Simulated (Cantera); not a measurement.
Feed: 1 mol Cu2O, 4.1 mol CO, 2.3 mol N2, 2.8 mol C, equilibrated at 72.0 mbar.

Equilibrium computed with Cantera from the NASA thermochemical tables; the gas is ideal and each condensed phase is pure. Candidate condensed phases: C, Cu, CuO, Cu2O; 27 gas species. Rates play no part. All values below are at 1673 K.

Base state: CO 0.688, N2 0.310, Cu 0.00154 (mole fractions); condensed: C(graphite) + Cu(l).

Q: What changes in the equilibrium state with this change: pressure from 72.0 mbar to 1.33 mbar?

A: 
```csv
species,before,after
CO,0.688,0.632
N2,0.310,0.285
Cu,0.00154,0.0834
Cu2,1.63e-6,8.81e-5
"C(graphite), mol",1.80,1.80
"Cu(l), mol",1.99,1.33
```

Q: What changes in the equilibrium state with this change: pressure from 72.0 mbar to 49.0 mbar?

A: 
```tsv
species	before	after
CO	0.688	0.688
N2	0.310	0.310
Cu	0.00154	0.00227
C(graphite), mol	1.80	1.80
Cu(l), mol	1.99	1.98
```

Q: What changes in the equilibrium state with this change: Cu2O replaced by Fe3O4?

A: 
```csv
species,before,after
CO,0.688,0.656
N2,0.310,0.250
CO2,5.80e-6,0.0938
Fe,0,5.57e-5
Cu,0.00154,0
"C(graphite), mol",1.80,0
"Cu(l), mol",1.99,0
"Fe(δ), mol",0,2.66
"FeO(l), mol",0,0.337
```
Mutual solubility and eutectic melting of coexisting phases are not modelled. The tables' stoichiometric FeO is somewhat more stable than real wüstite, so its field is too wide. FeO: taken at fixed stoichiometry. Further candidate phases: Fe, Fe(CO)5, FeO, Fe2O3, Fe3O4.
